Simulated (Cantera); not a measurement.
Charge: 1 mol CHF₃, 0.092 mol H₂, held at 4.40 mbar.

Cantera equilibrium calculation (NASA polynomials, part measured and part estimated; ideal gas, pure solids and liquids). Candidate condensed phases: C, C₆H₆, C₇H₈, C₈H₁₈; 95 gas species. Kinetics and transport are ignored. All values below are at 2823 K.

Base state: F 0.532, HF 0.389, CF 0.0416, CF₂ 0.0190, C₃ 0.00950, H 0.00575, C 0.00192, C₂ 0.000932 (mole fractions); condensed: C(graphite).

Task: What changes in the equilibrium state with this change: H₂ from 0.092 to 0.97 mol?

Result: 
| species | before | after |
|---|---|---|
| HF | 0.389 | 0.816 |
| F | 0.532 | 0.0888 |
| H | 0.00575 | 0.0722 |
| CF₂ | 0.0190 | 0.000529 |
| CF | 0.0416 | 0.00694 |
| CF₃ | 1.66e-5 | 7.74e-8 |
| C₂H₂ (acetylene) | 6.67e-7 | 0.000105 |
| C(graphite), mol | 0.720 | 0.864 |

Task: What changes in the equilibrium state with this change: 0.079 mol Cl₂ added?

Result: 
```tsv
species	before	after
F	0.532	0.506
HF	0.389	0.369
Cl	0	0.0497
CF₂	0.0190	0.0172
CF	0.0416	0.0396
HCl	0	0.000231
CF₃	1.66e-5	1.43e-5
H₂	1.85e-5	1.83e-5
H	0.00575	0.00572
C₂H	2.71e-5	2.70e-5
C(graphite), mol	0.720	0.716
```

Task: What changes in the equilibrium state with this change: pressure from 4.40 mbar to 1.33 mbar?

Result: 
```
species            before     after
----------------  -------  --------
F                   0.532     0.537
HF                  0.389     0.356
CF                 0.0416    0.0420
C₃                0.00950    0.0314
CF₂                0.0190   0.00586
H                 0.00575    0.0172
CF₃               1.66e-5   1.57e-6
C₅                9.84e-5  0.000325
C₄                1.88e-5   6.20e-5
C                 0.00192   0.00634
C(graphite), mol    0.720     0.505
```
